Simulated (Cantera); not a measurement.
A Cantera script and its output.

```python
import numpy as np
import cantera as ct

gas = ct.Solution("gri30.yaml")
gas.TPX = 400, 60000, {'C2H4': 1, 'O2': 2.73, 'N2': 10.3}
flame = ct.FreeFlame(gas, width=0.057)
flame.set_refine_criteria(ratio=3, slope=0.08, curve=0.16)
flame.transport_model = "mixture-averaged"
flame.solve(loglevel=0, auto=True)
z, T = flame.grid, flame.T
thick = (T[-1] - T[0]) / np.gradient(T, z).max()
show = ['C2H4', 'O2', 'C2H2', 'NO2', 'C2H6', 'CH2O']
print(f"laminar burning velocity  {flame.velocity[0] * 100:.3f} cm/s")
print(f"burnt temperature         {T[-1]:.1f} K")
print(f"thermal thickness         {thick * 1e3:.4f} mm")
print(f"grid points               {len(z)}")
z0 = z[flame.heat_release_rate.argmax()]
print(f"{'z/mm':>9s}{'T/K':>9s}{'u/(m/s)':>9s}" + "".join(f"{s:>11s}" for s in show))
rows = []
for k in (-3, -2, -1.5, -1, -0.5, -0.25, 0, 0.25, 0.5, 1, 2, 4, 8):
    zz = z0 + k * thick
    rows.append([k * thick, np.interp(zz, z, T), np.interp(zz, z, flame.velocity),
                 *(np.interp(zz, z, flame.X[gas.species_index(s)]) for s in show)])
    print(f"{rows[-1][0] * 1e3:9.3f}{rows[-1][1]:9.1f}{rows[-1][2]:9.3f}" + "".join(f"{x:11.3e}" for x in rows[-1][3:]))
```

Result:

```
laminar burning velocity  148.626 cm/s
burnt temperature         2416.5 K
thermal thickness         0.3797 mm
grid points               160
     z/mm      T/K  u/(m/s)       C2H4         O2       C2H2        NO2       C2H6       CH2O
   -1.139    400.0    1.487  7.126e-02  1.945e-01  6.899e-10  9.688e-13  2.507e-10  3.512e-09
   -0.759    400.2    1.488  7.121e-02  1.944e-01  3.437e-08  4.341e-11  1.546e-08  1.773e-07
   -0.570    401.1    1.493  7.112e-02  1.941e-01  3.071e-07  3.660e-10  1.597e-07  1.519e-06
   -0.380    414.3    1.548  7.067e-02  1.926e-01  6.536e-06  6.635e-09  4.291e-06  2.928e-05
   -0.190    718.2    2.734  6.014e-02  1.695e-01  3.633e-04  6.574e-08  2.992e-04  1.055e-03
   -0.095   1193.9    4.643  3.673e-02  1.273e-01  1.589e-03  2.516e-08  3.654e-04  1.759e-03
    0.000   1625.5    6.445  1.134e-02  8.094e-02  3.011e-03  7.734e-09  5.991e-05  8.069e-04
    0.095   1864.1    7.453  1.355e-03  4.961e-02  1.364e-03  2.012e-09  1.679e-06  2.295e-04
    0.190   1941.5    7.762  6.920e-05  3.410e-02  1.601e-04  1.345e-09  1.250e-08  3.703e-05
    0.380   1980.9    7.877  7.405e-08  2.383e-02  4.547e-07  1.586e-09  4.872e-13  2.198e-07
    0.759   2022.1    7.990  1.053e-12  1.939e-02  1.835e-11  1.759e-09  2.376e-18  2.097e-10
    1.519   2073.3    8.156  2.318e-17  1.731e-02  8.361e-16  2.253e-09  4.366e-23  1.679e-10
    3.038   2142.1    8.386  2.366e-24  1.532e-02  3.537e-20  3.424e-09 -2.652e-29  1.559e-10
```

Detailed kinetics in Cantera: GRI-Mech 3.0 (53 species, 325 reactions). GRI-Mech 3.0 was tuned for natural gas; its chemistry of ethylene as a main component is partial and can be far from experiment. Burning velocities carry a grid error of a few per cent, more on coarse grids.
